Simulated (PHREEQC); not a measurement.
PHREEQC input (ion-association model, phreeqc.dat):

```
SOLUTION 1
  temp 50
  units mmol/kgw
  pH 7 charge
  S(6) 23
  K 22
  Cu(2) 11
  C(4) 1 CO2(g) -2
END
```

Output (species under 1e-08 mol/kgw left out):

```
Initial solution 1.

-----------------------------Solution composition------------------------------

	Elements           Molality       Moles

	C(4)              1.925e-04   1.925e-04  Equilibrium with CO2(g)
	Cu(2)             1.100e-02   1.100e-02
	K                 2.200e-02   2.200e-02
	S(6)              2.300e-02   2.300e-02

----------------------------Description of solution----------------------------

                                       pH  =   3.126      Charge balance
                                       pe  =   4.000
    Specific Conductance (µS/cm,  50°C)  = 6581
                        Density (g/cm³)  =   0.99130
                               Volume (L)  =   1.01259
                        Activity of water  =   0.999
                 Ionic strength (mol/kgw)  =   5.636e-02
                       Mass of water (kg)  =   1.000e+00
                 Total alkalinity (eq/kg)  =  -2.000e-03
                       Total CO2 (mol/kg)  =   1.925e-04
                       Temperature (°C)  =  50.00
                  Electrical balance (eq)  =  -1.457e-16
 Percent error, 100*(Cat-|An|)/(Cat+|An|)  =  -0.00
                               Iterations  =   8
                                  Total H  = 1.110144e+02
                                  Total O  = 5.559860e+01

----------------------------Distribution of species----------------------------

                                               Log       Log       Log    mole V
   Species          Molality    Activity  Molality  Activity     Gamma  cm³/mol

   H+              8.874e-04   7.481e-04    -3.052    -3.126    -0.074      0.00
   H2O             5.551e+01   9.991e-01     1.744    -0.000     0.000     18.23
C(4)          1.925e-04
   CO2             1.921e-04   1.946e-04    -3.716    -3.711     0.006     35.66
   CuHCO3+         2.410e-07   1.943e-07    -6.618    -6.712    -0.094     (0)
   HCO3-           1.652e-07   1.346e-07    -6.782    -6.871    -0.089     26.05
Cu(2)         1.100e-02
   Cu+2            6.366e-03   2.880e-03    -2.196    -2.541    -0.344    -26.47
   CuSO4           4.633e-03   4.694e-03    -2.334    -2.328     0.006     15.38
   CuHCO3+         2.410e-07   1.943e-07    -6.618    -6.712    -0.094     (0)
   CuOH+           4.804e-08   3.847e-08    -7.318    -7.415    -0.096     (0)
   Cu2(OH)2+2      1.514e-08   6.396e-09    -7.820    -8.194    -0.374     (0)
K             2.200e-02
   K+              2.056e-02   1.639e-02    -1.687    -1.786    -0.099      9.78
   KSO4-           1.438e-03   1.172e-03    -2.842    -2.931    -0.089     34.58
S(6)          2.300e-02
   SO4-2           1.582e-02   6.806e-03    -1.801    -2.167    -0.366     17.04
   CuSO4           4.633e-03   4.694e-03    -2.334    -2.328     0.006     15.38
   KSO4-           1.438e-03   1.172e-03    -2.842    -2.931    -0.089     34.58
   HSO4-           1.113e-03   8.974e-04    -2.953    -3.047    -0.094     41.50

------------------------------Saturation indices-------------------------------

  Phase               SI** log IAP   log K(323 K,   1 atm)

  CO2(g)           -2.00     -3.71   -1.71  CO2	 Pressure   0.0 atm, phi 1.000
  H2(g)           -14.37    -17.50   -3.14  H2
  H2O(g)           -0.92     -0.00    0.92  H2O
  O2(g)           -46.90    -49.93   -3.03  O2

**For a gas, SI = log10(fugacity). Fugacity = pressure * phi / 1 atm.
  For ideal gases, phi = 1.
```

Precipitation was switched off in this run. Constants without temperature data keep their 25 °C values here. Rows of some solids may be left out of the saturation table. The pe isn't typed and stays at its default of 4, so the indices of metals, sulfur and redox gases mean little. Solids whose constants lack an enthalpy keep their 25 °C log K in the table.
